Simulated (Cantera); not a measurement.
Charge: 1 mol c-C₄F₈, 0.77 mol H₂, equilibrated at 3523.15 K and 14.0 Pa.

Equilibrium computed with Cantera from the NASA thermochemical tables; the gas is ideal and each condensed phase is pure. Candidate condensed phases: C, C₆H₆, C₇H₈, C₈H₁₈; 95 gas species. The feed counts by its element totals alone. The numbers say what is thermodynamically allowed, not how fast it happens.

Base state: F 0.592, C 0.287, H 0.113, C₂ 0.00373, CF 0.00197, HF 0.00174, C₃ 0.000383 (mole fractions); condensed: gas only.

Q: What changes in the equilibrium state with this change: pressure from 14.0 Pa to 0.530 bar?

A: 
```json
[
 {"species": "F", "before": "0.592", "after": "0.494"},
 {"species": "HF", "before": "0.00174", "after": "0.188"},
 {"species": "CF", "before": "0.00197", "after": "0.142"},
 {"species": "C", "before": "0.287", "after": "0.00658"},
 {"species": "CF₂", "before": "3.76e-7", "after": "0.0859"},
 {"species": "C₃", "before": "0.000383", "after": "0.0658"},
 {"species": "H", "before": "0.113", "after": "0.00386"},
 {"species": "C₅", "before": "3.59e-9", "after": "0.00463"},
 {"species": "CF₃", "before": "<1e-9", "after": "0.000387"},
 {"species": "C₂F₂", "before": "<1e-9", "after": "0.000171"},
 {"species": "C(graphite), mol", "before": "0", "after": "0.192"}
]
```
